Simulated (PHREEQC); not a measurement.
Predominance of As at 40 °C: total As 3e-08 mol/kgw, in an inert sodium salt; pH is set by adding NaOH or an inert acid, and the ionic strength runs from 0.10 to 0.56 mol/kgw over the map. No CO2 enters from the air. The second axis is pe, inside the stability field of water, with full redox equilibrium. Solids allowed: Arsenolite, As_native. Others were left out.  Each point names the form that holds most of the As.

Computed with PHREEQC (ion-association model, wateq4f.dat).

### Question
Which form predominates at each of these points? (1) pH 3, pe 3.5 (Eh 0.22 V); (2) pH 12, pe -4 (Eh -0.25 V); (3) pH 1, pe 14 (Eh 0.87 V); (4) pH 8, pe 3.5 (Eh 0.22 V); (5) pH 13, pe 3.5 (Eh 0.22 V); (6) pH 5, pe 12.5 (Eh 0.78 V).

### Answer
(1) H3AsO3 (aq); (2) AsO4-3; (3) H3AsO4 (aq); (4) HAsO4-2; (5) AsO4-3; (6) H2AsO4-.

Phases and species missing from the database can't appear, and slow reactions may keep a real system off this map. Away from 25 °C the constants follow the database's enthalpies or fits; those with neither stay at their 25 °C values.
